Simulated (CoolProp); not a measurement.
The fluid at 293.15 K and 3.85 MPa flows at 3.3 m/s in a round tube of 10 mm bore and 15 µm roughness, fully developed (64/Re and Nu = 3.66 if laminar; Colebrook and Gnielinski if turbulent). The same conditions are run with several fluids, on thermodynamics alone (safety and materials aside).

Model: reference Helmholtz-energy equation of state of each fluid (sulfur hexafluoride: Guder 2009; n-decane: Lemmon 2006; n-butane: Bücker 2006; n-dodecane: Lemmon 2004; p-xylene: Zhou 2012), in CoolProp.

```csv
fluid,Reynolds number,Darcy friction factor,pressure drop (Pa/m),heat-transfer coefficient (W/(m² K)),mass flow (kg/h)
sulfur hexafluoride,333000,[?],[?],8990,[?]
n-decane,25300,0.0278,11100,3550,684
n-butane,111000,0.0236,7500,6750,545
n-dodecane,15900,[?],12300,[?],[?]
p-xylene,42900,[?],12100,4560,806
```

### Question
What belongs in the gaps?

### Answer

- sulfur hexafluoride, Darcy friction factor: 0.0224
- sulfur hexafluoride, pressure drop (Pa/m): 17600
- sulfur hexafluoride, mass flow (kg/h): 1350
- n-dodecane, Darcy friction factor: 0.0301
- n-dodecane, heat-transfer coefficient (W/(m² K)): 2800
- n-dodecane, mass flow (kg/h): 702
- p-xylene, Darcy friction factor: 0.0258

Transport values come from each fluid's own correlations.
